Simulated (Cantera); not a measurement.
Input: 1 mol Si, a varied amount of HBr, held at 1148.15 K and 13.3 mbar.

Cantera equilibrium calculation (NASA polynomials, part measured and part estimated; ideal gas, pure solids and liquids). Candidate condensed phases: Br₂, Si; 19 gas species. Kinetics and transport are ignored.

Which condensed phases are stable at each of these points (n(HBr) (mol)): 2.3, 2.9, 3.7, 4.6, 5.7, 7.2, 9, 11, 14, 18?


| n(HBr) (mol) | condensed phases | Si condensed (%) |
|---|---|---|
| 2.3 | Si(s) | 42.2 |
| 2.9 | Si(s) | 27.1 |
| 3.7 | Si(s) | 7.0 |
| 4.6 | gas only | 0.0 |
| 5.7 | gas only | 0.0 |
| 7.2 | gas only | 0.0 |
| 9 | gas only | 0.0 |
| 11 | gas only | 0.0 |
| 14 | gas only | 0.0 |
| 18 | gas only | 0.0 |

From 2.3 mol HBr to 3.7 mol HBr the condensed part is Si(s). From 4.6 mol HBr to 18 mol HBr nothing is condensed.
